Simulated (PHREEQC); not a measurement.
Synthetic water in mg/L, 25 °C, pH 6.74, pe -1.1: Na 2.78; K 0.1; Ca 30.1; Mg 0.0871; Cl 32.4; S(6) as SO4 21.4; Alkalinity as HCO3 17.5; Ba 0.14; Zn 0.105; Si as SiO2 0.262; Sr 0.774.

Valence states are taken as typed.

All values are PHREEQC results (ion-association model, wateq4f.dat), not measurements.

Each row changes one thing in this solution. No solid was allowed to form.

| case | CO2 (mol/kgw) | CaSO4 (mol/kgw) | Mg+2 (mol/kgw) | CaHCO3+ (mol/kgw) | Zn+2 (mol/kgw) | SrSO4 (mol/kgw) | SI of Barite (BaSO4) | SI of Quartz (SiO2) |
|---|---|---|---|---|---|---|---|---|
| as made | 0.000110 | 1.91e-5 | 3.47e-6 | 2.13e-6 | 1.49e-6 | 2.20e-7 | +0.07 | -1.38 |
| pH from 6.74 to 5.74 at the same alkalinity | 0.00111 | 1.91e-5 | 3.47e-6 | 2.14e-6 | 1.51e-6 | 2.19e-7 | +0.07 | -1.38 |
| pH from 6.74 to 7.74 at the same alkalinity | 1.09e-5 | 1.91e-5 | 3.46e-6 | 2.10e-6 | 1.28e-6 | 2.20e-7 | +0.07 | -1.38 |
| Cl from 32.4 to 97.2 mg/L | 0.000109 | 1.80e-5 | 3.47e-6 | 2.06e-6 | 1.49e-6 | 2.07e-7 | +0.04 | -1.38 |
| Mg from 0.0871 to 0.174 mg/L | 0.000110 | 1.91e-5 | 6.93e-6 | 2.13e-6 | 1.49e-6 | 2.19e-7 | +0.07 | -1.38 |
| temperature from 25 to 40 °C at the same typed pH | 9.68e-5 | 2.13e-5 | 3.42e-6 | 2.49e-6 | 1.47e-6 | 2.52e-7 | -0.14 | -1.59 |

Some of these states are supersaturated (in Barite, for instance). Away from 25 °C the constants follow the database's enthalpies or fits; those with neither stay at their 25 °C values.
